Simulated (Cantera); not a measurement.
**Reactions in the system H-Li-O**

Cantera with NASA thermochemical tables; ideal gases at 1 bar, condensed phases pure. Values are per mole of reaction as written; species without (g) are pure solids or liquids, kept so even where they would boil at 1 bar.

3 LiOH → O3(g) + 3 H(g) + 3 Li(g)

```csv
T (K),ΔH° (kJ),ΔS° (J/K),ΔG° (kJ),log10 K
1250,2616.2,730.6,1702.8,-71.16
1325,2610.1,726.0,1648.2,-64.98
1400,2604.2,721.6,1594.0,-59.47
1475,2598.2,717.5,1540.0,-54.54
1550,2592.4,713.6,1486.3,-50.09
1625,2586.7,710.0,1432.9,-46.06
1700,2581.0,706.6,1379.8,-42.40
1775,2575.5,703.4,1327.0,-39.05
1850,2570.1,700.4,1274.3,-35.98
1925,2564.8,697.6,1221.9,-33.15
2000,2559.7,695.0,1169.7,-30.55
```
